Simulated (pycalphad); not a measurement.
Computed with pycalphad from the COST 507 light-alloy database (1999), at 1 atm. These are 1990s assessments: newer ones move some temperatures and phases. Amounts are mole fractions of atoms. Diffusion is slow at the low end, where real alloys seldom reach equilibrium.

**Question.** Give the equilibrium state of Hf-4.89B (at.%) at 1877 °C.

**Answer.** 
```
T = 2150.00 K, P = 101325 Pa, N = 1 mol of atoms
G = -165501 J/mol, H = 57993 J/mol, S = 103.95 J/(mol K)  (SER reference)
chemical potentials (J/mol): Hf -163217, B -209922
phase             fraction      x(Hf)       x(B)
BCC_A2              0.9197     0.9905     0.0095
BM                  0.0803     0.5000     0.5000
```

**Question.** Give the equilibrium state of Hf-4.89B (at.%) at 227 °C.

**Answer.** hcp, fraction 0.902, with <0.01 B at.%; BM, fraction 0.098, with 50.0 B at.%.

Database names, with the compositions (at.%) that they take in these runs: BM: Hf 50 B 50. BCC_A2 is bcc.
